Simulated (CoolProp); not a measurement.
A single-stage vapour-compression cycle with the fluid: evaporating at 241.15 K (dew point), condensing at 290.15 K (bubble point), superheat 10 K, subcooling 2 K, compressor efficiency 0.8, no pressure losses. The same conditions are run with several fluids, on thermodynamics alone (safety and materials aside).

Model: reference Helmholtz-energy equation of state of each fluid (n-butane: Bücker 2006; sulfur dioxide: Gao 2016; R152A: Outcalt 1996; chlorine: Thol 2021; R1234ze(E): Thol 2016; nitrous oxide: Lemmon 2006), in CoolProp.

```tsv
fluid	cooling COP	pressure ratio	discharge temperature (K)	refrigerating effect (kJ/kg)	volumetric capacity (kJ/m³)
n-butane	3.34	7.37	[?]	320	[?]
sulfur dioxide	3.18	8.72	424.1	350	371
R152A	3.29	6.65	337.8	268	612
chlorine	3.19	5.62	[?]	246	943
R1234ze(E)	3.22	7.01	311.9	150	464
nitrous oxide	2.63	3.82	358.9	209	6250
```

Question: Some entries are withheld; supply them.

Answer: 
- n-butane, discharge temperature (K): 313.5
- n-butane, volumetric capacity (kJ/m³): 230
- chlorine, discharge temperature (K): 413.9
